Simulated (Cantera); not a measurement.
Predominance diagram of Ca at 900 K against the partial pressures of O2 and F2 (log10, bar). Standard-state values (1 bar) from the NASA 1993 polynomials, evaluated with Cantera. Candidates: Ca(s), CaF2(s), CaO(s). Only these pure phases compete in this equilibrium. Not in the tables: oxide halides.

Q: Which phase is stable at these pairs, and which metal-bearing vapour leads over it? (-3.1, -34.4); (-24.9, -15.3); (-15.6, -19.1); (-1.6, -22.9); (-9.3, -38.2); (-7.8, -26.7); (-23.3, -22.9)

A: 
```
log p(O2)  log p(F2)    phase  chief vapour  log p (bar)
---------  ---------  -------  ------------  -----------
-3.1           -34.4   CaO(s)          CaF2        -17.4
-24.9          -15.3  CaF2(s)          CaF2        -15.4
-15.6          -19.1  CaF2(s)          CaF2        -15.4
-1.6           -22.9  CaF2(s)          CaF2        -15.4
-9.3           -38.2   CaO(s)          CaF2        -18.1
-7.8           -26.7  CaF2(s)          CaF2        -15.4
-23.3          -22.9  CaF2(s)          CaF2        -15.4
```
